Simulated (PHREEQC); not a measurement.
PHREEQC input (ion-association model, wateq4f.dat):

```
SOLUTION 1
  temp 30
  units mg/kgw
  pH 2.43
  pe 8.5
  Na 568 charge
  K 176
  Ca 93.6
  Mg 39.4
  Cl 228
  S(6) 2870 as SO4
  O(0) 0.229
END
```

Output (species under 1e-08 mol/kgw left out):

```
Initial solution 1.

-----------------------------Solution composition------------------------------

	Elements           Molality       Moles

	Ca                2.335e-03   2.335e-03
	Cl                6.431e-03   6.431e-03
	K                 4.501e-03   4.501e-03
	Mg                1.621e-03   1.621e-03
	Na                4.490e-02   4.490e-02  Charge balance
	O(0)              1.431e-05   1.431e-05
	S(6)              2.988e-02   2.988e-02

----------------------------Description of solution----------------------------

                                       pH  =   2.430
                                       pe  =   8.500
                        Activity of water  =   0.998
                 Ionic strength (mol/kgw)  =   7.975e-02
                       Mass of water (kg)  =   1.000e+00
                 Total alkalinity (eq/kg)  =  -8.870e-03
                       Temperature (°C)  =  30.00
                  Electrical balance (eq)  =   7.539e-13
 Percent error, 100*(Cat-|An|)/(Cat+|An|)  =   0.00
                               Iterations  =   8
                                  Total H  = 1.110213e+02
                                  Total O  = 5.562573e+01

---------------------------------Redox couples---------------------------------

	Redox couple             pe  Eh (volts)

	O(-2)/O(0)          17.3986      1.0465

----------------------------Distribution of species----------------------------

                                               Log       Log       Log    mole V
   Species          Molality    Activity  Molality  Activity     Gamma  cm³/mol

   H+              4.458e-03   3.715e-03    -2.351    -2.430    -0.079      0.00
   H2O             5.551e+01   9.985e-01     1.744    -0.001     0.000     18.09
Ca            2.335e-03
   Ca+2            1.335e-03   5.521e-04    -2.874    -3.258    -0.384     (0)
   CaSO4           9.710e-04   9.890e-04    -3.013    -3.005     0.008     (0)
   CaHSO4+         2.900e-05   2.298e-05    -4.538    -4.639    -0.101     (0)
Cl            6.431e-03
   Cl-             6.431e-03   5.010e-03    -2.192    -2.300    -0.108     (0)
K             4.501e-03
   K+              4.231e-03   3.296e-03    -2.374    -2.482    -0.108     (0)
   KSO4-           2.704e-04   2.164e-04    -3.568    -3.665    -0.097     (0)
Mg            1.621e-03
   Mg+2            8.274e-04   3.541e-04    -3.082    -3.451    -0.369     (0)
   MgSO4           7.932e-04   8.079e-04    -3.101    -3.093     0.008     (0)
Na            4.490e-02
   Na+             4.301e-02   3.417e-02    -1.366    -1.466    -0.100     (0)
   NaSO4-          1.893e-03   1.515e-03    -2.723    -2.820    -0.097     (0)
O(0)          1.431e-05
   O2              7.156e-06   7.289e-06    -5.145    -5.137     0.008     (0)
S(6)          2.988e-02
   SO4-2           2.154e-02   8.575e-03    -1.667    -2.067    -0.400     (0)
   HSO4-           4.383e-03   3.462e-03    -2.358    -2.461    -0.102     (0)
   NaSO4-          1.893e-03   1.515e-03    -2.723    -2.820    -0.097     (0)
   CaSO4           9.710e-04   9.890e-04    -3.013    -3.005     0.008     (0)
   MgSO4           7.932e-04   8.079e-04    -3.101    -3.093     0.008     (0)
   KSO4-           2.704e-04   2.164e-04    -3.568    -3.665    -0.097     (0)
   CaHSO4+         2.900e-05   2.298e-05    -4.538    -4.639    -0.101     (0)

------------------------------Saturation indices-------------------------------

  Phase               SI** log IAP   log K(303 K,   1 atm)

  Brucite         -15.10      1.41   16.51  Mg(OH)2
  Epsomite         -3.42     -5.52   -2.11  MgSO4:7H2O
  Gypsum           -0.74     -5.33   -4.58  CaSO4:2H2O
  H2(g)           -21.86    -25.03   -3.17  H2
  H2O(g)           -1.38     -0.00    1.38  H2O
  Halite           -5.36     -3.77    1.59  NaCl
  Mirabilite       -4.12     -5.01   -0.88  Na2SO4:10H2O
  O2(g)            -2.21     -5.14   -2.93  O2
  Portlandite     -20.82      1.60   22.43  Ca(OH)2
  Thenardite       -4.81     -5.00   -0.19  Na2SO4

**For a gas, SI = log10(fugacity). Fugacity = pressure * phi / 1 atm.
  For ideal gases, phi = 1.
```

No solid was allowed to form. Complexes and solids missing from the database can't appear. Rows of some solids may be left out of the saturation table.
